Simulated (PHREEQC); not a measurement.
Part of a PHREEQC output (ion-association model, wateq4f.dat) (species under 1e-09 mol/kgw left out):

```
Initial solution 1.

-----------------------------Solution composition------------------------------

	Elements           Molality       Moles

	F                 2.490e-01   2.490e-01
	Tma               1.900e-02   1.900e-02

----------------------------Description of solution----------------------------

                                       pH  =   2.228      Charge balance
                                       pe  =   4.000
                        Activity of water  =   0.996
                 Ionic strength (mol/kgw)  =   2.571e-02
                       Mass of water (kg)  =   1.000e+00
                 Total alkalinity (eq/kg)  =  -2.300e-01
                       Temperature (°C)  =  20.00
                  Electrical balance (eq)  =  -1.880e-13
 Percent error, 100*(Cat-|An|)/(Cat+|An|)  =  -0.00
                               Iterations  =   9
                                  Total H  = 1.112424e+02
                                  Total O  = 5.550622e+01

----------------------------Distribution of species----------------------------

                                               Log       Log       Log    mole V
   Species          Molality    Activity  Molality  Activity     Gamma  cm³/mol

   H+              6.713e-03   5.914e-03    -2.173    -2.228    -0.055      0.00
   H2O             5.551e+01   9.963e-01     1.744    -0.002     0.000     18.05
F             2.490e-01
   HF              1.220e-01   1.227e-01    -0.914    -0.911     0.003     (0)
   H2F2            4.664e-02   4.691e-02    -1.331    -1.329     0.003     (0)
   F-              1.771e-02   1.513e-02    -1.752    -1.820    -0.069     (0)
   HF2-            8.000e-03   6.832e-03    -2.097    -2.165    -0.069     (0)
Tma           1.900e-02
   Tma+            1.900e-02   1.628e-02    -1.721    -1.788    -0.067     (0)

------------------------------Saturation indices-------------------------------

  Phase               SI** log IAP   log K(293 K,   1 atm)

  H2(g)           -12.46    -15.58   -3.13  H2
  H2O(g)           -1.64     -0.00    1.64  H2O
  O2(g)           -60.00    -62.86   -2.85  O2

**For a gas, SI = log10(fugacity). Fugacity = pressure * phi / 1 atm.
  For ideal gases, phi = 1.
```

Problem. What share of the F does its main species hold, and what mean charge does dissolved F carry?

Solution. HF holds 49 % of the F; over all its species the charge per F is -0.10.

No solid was allowed to form. (CH3)4N+ isn't in the database: it is added as a free cation with an ion size of 4 Å. wateq4f.dat counts part of the HF as a dimer, H2F2, which phreeqc.dat doesn't know; its constant is uncertain. Rows of some solids may be left out of the saturation table. The pe isn't typed and stays at its default of 4, so the indices of metals, sulfur and redox gases mean little.
